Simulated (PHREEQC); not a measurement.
Part of a PHREEQC output (ion-association model, wateq4f.dat) (species under 1e-09 mol/kgw left out):

```
Initial solution 1.

-----------------------------Solution composition------------------------------

	Elements           Molality       Moles

	Br                1.130e-03   1.130e-03
	Ca                3.520e-03   3.520e-03
	Cl                2.540e-02   2.540e-02
	Fe(3)             2.490e-05   2.490e-05
	K                 2.260e-03   2.260e-03
	Mg                1.440e-02   1.440e-02
	Na                4.780e-02   4.780e-02
	S(6)              3.180e-02   3.180e-02

----------------------------Description of solution----------------------------

                                       pH  =   3.270
                                       pe  =  12.400
                        Activity of water  =   0.998
                 Ionic strength (mol/kgw)  =   8.707e-02
                       Mass of water (kg)  =   1.000e+00
                 Total alkalinity (eq/kg)  =  -2.851e-03
                       Temperature (°C)  =  90.00
                  Electrical balance (eq)  =  -1.354e-03
 Percent error, 100*(Cat-|An|)/(Cat+|An|)  =  -1.07
                               Iterations  =   9
                                  Total H  = 1.110153e+02
                                  Total O  = 5.563346e+01

----------------------------Distribution of species----------------------------

                                               Log       Log       Log    mole V
   Species          Molality    Activity  Molality  Activity     Gamma  cm³/mol

   H+              6.618e-04   5.370e-04    -3.179    -3.270    -0.091      0.00
   H2O             5.551e+01   9.981e-01     1.744    -0.001     0.000     18.66
Br            1.130e-03
   Br-             1.130e-03   8.611e-04    -2.947    -3.065    -0.118     (0)
Ca            3.520e-03
   Ca+2            2.106e-03   7.550e-04    -2.677    -3.122    -0.445     (0)
   CaSO4           1.395e-03   1.423e-03    -2.856    -2.847     0.009     (0)
   CaHSO4+         1.954e-05   1.489e-05    -4.709    -4.827    -0.118     (0)
Cl            2.540e-02
   Cl-             2.540e-02   1.898e-02    -1.595    -1.722    -0.126     (0)
   FeCl+2          7.968e-08   2.764e-08    -7.099    -7.558    -0.460     (0)
Fe(3)         2.490e-05
   Fe(OH)2+        1.487e-05   1.149e-05    -4.828    -4.940    -0.112     (0)
   FeOH+2          7.111e-06   2.466e-06    -5.148    -5.608    -0.460     (0)
   FeSO4+          2.372e-06   1.820e-06    -5.625    -5.740    -0.115     (0)
   Fe(SO4)2-       3.693e-07   2.814e-07    -6.433    -6.551    -0.118     (0)
   FeCl+2          7.968e-08   2.764e-08    -7.099    -7.558    -0.460     (0)
   Fe+3            5.819e-08   8.881e-09    -7.235    -8.052    -0.816     (0)
   Fe(OH)3         2.760e-08   2.816e-08    -7.559    -7.550     0.009     (0)
   FeHSO4+2        1.305e-08   4.400e-09    -7.884    -8.357    -0.472     (0)
   Fe2(OH)2+4      1.396e-09   1.805e-11    -8.855   -10.744    -1.889     (0)
K             2.260e-03
   K+              2.057e-03   1.537e-03    -2.687    -2.813    -0.126     (0)
   KSO4-           2.035e-04   1.572e-04    -3.692    -3.803    -0.112     (0)
Mg            1.440e-02
   MgSO4           9.514e-03   9.706e-03    -2.022    -2.013     0.009     (0)
   Mg+2            4.886e-03   1.826e-03    -2.311    -2.739    -0.428     (0)
   MgOH+           1.940e-09   1.525e-09    -8.712    -8.817    -0.104     (0)
Na            4.780e-02
   Na+             4.597e-02   3.514e-02    -1.338    -1.454    -0.117     (0)
   NaSO4-          1.834e-03   1.417e-03    -2.737    -2.849    -0.112     (0)
O(0)          3.755e-06
   O2              1.877e-06   1.915e-06    -5.726    -5.718     0.009     (0)
S(6)          3.180e-02
   SO4-2           1.667e-02   5.737e-03    -1.778    -2.241    -0.463     (0)
   MgSO4           9.514e-03   9.706e-03    -2.022    -2.013     0.009     (0)
   HSO4-           2.157e-03   1.640e-03    -2.666    -2.785    -0.119     (0)
   NaSO4-          1.834e-03   1.417e-03    -2.737    -2.849    -0.112     (0)
   CaSO4           1.395e-03   1.423e-03    -2.856    -2.847     0.009     (0)
   KSO4-           2.035e-04   1.572e-04    -3.692    -3.803    -0.112     (0)
   CaHSO4+         1.954e-05   1.489e-05    -4.709    -4.827    -0.118     (0)
   FeSO4+          2.372e-06   1.820e-06    -5.625    -5.740    -0.115     (0)
   Fe(SO4)2-       3.693e-07   2.814e-07    -6.433    -6.551    -0.118     (0)
   FeHSO4+2        1.305e-08   4.400e-09    -7.884    -8.357    -0.472     (0)

------------------------------Saturation indices-------------------------------

  Phase               SI** log IAP   log K(363 K,   1 atm)

  Brucite          -9.48      3.80   13.28  Mg(OH)2
  Epsomite         -3.22     -4.99   -1.77  MgSO4:7H2O
  Fe(OH)2.7Cl.3     3.30      0.26   -3.04  Fe(OH)2.7Cl0.3
  Fe(OH)3(a)       -3.14      1.76    4.89  Fe(OH)3
  Goethite          4.66      1.76   -2.90  FeOOH
  Gypsum           -0.57     -5.37   -4.79  CaSO4:2H2O
  H2(g)           -31.34    -34.72   -3.38  H2
  H2O(g)           -0.13     -0.00    0.13  H2O
  Halite           -4.88     -3.18    1.70  NaCl
  Hematite         11.57      3.51   -8.05  Fe2O3
  Jarosite(ss)     -2.06    -11.89   -9.83  (K0.77Na0.03H0.2)Fe3(SO4)2(OH)6
  Jarosite-K        1.48    -11.84  -13.31  KFe3(SO4)2(OH)6
  Jarosite-Na      -0.45    -10.48  -10.03  NaFe3(SO4)2(OH)6
  JarositeH         0.33    -12.29  -12.63  (H3O)Fe3(SO4)2(OH)6
  Maghemite        -2.87      3.51    6.39  Fe2O3
  Mirabilite       -6.54     -5.16    1.38  Na2SO4:10H2O
  O2(g)            -2.60     -5.72   -3.11  O2
  Portlandite     -15.32      3.42   18.73  Ca(OH)2
  Thenardite       -4.90     -5.15   -0.25  Na2SO4

**For a gas, SI = log10(fugacity). Fugacity = pressure * phi / 1 atm.
  For ideal gases, phi = 1.
```

**Question.** What share of the Mg does its main species hold, and what mean charge does dissolved Mg carry?

**Answer.** MgSO4 holds 66 % of the Mg; over all its species the charge per Mg is 0.68.

This is a speciation only: nothing precipitates in the calculation. Saturation is exceeded, for instance for Jarosite-K, Hematite (slow to form); the values hold only as long as no solid forms. Complexes and solids missing from the database can't appear. Away from 25 °C the constants follow the database's enthalpies or fits; those with neither stay at their 25 °C values. Rows of some solids may be left out of the saturation table. Solids whose constants lack an enthalpy keep their 25 °C log K in the table.
